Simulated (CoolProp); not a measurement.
A single-stage vapour-compression cycle with isopentane: evaporating at 265.15 K (dew point), condensing at 291.15 K (bubble point), superheat 0 K, subcooling 2 K, compressor efficiency 0.8, no pressure losses. Each further row changes one setting.

Computed with CoolProp (reference Helmholtz-energy equation of state, Lemmon 2006). It is a short technical equation, of lower accuracy than the large ones.

```tsv
case	cooling COP	pressure ratio	discharge temperature (K)	refrigerating effect (kJ/kg)	volumetric capacity (kJ/m³)
as stated	7.55	2.95	293.5	317	255
evaporating temperature 270.15 K	9.69	2.35	292.7	324	322
condensing temperature 286.15 K	9.53	2.44	288.5	328	263
subcooling 7 K	7.81	2.95	293.5	328	263
superheat 10 K	7.61	2.95	303.6	332	257
compressor efficiency 0.7	6.60	2.95	297.1	317	255
```
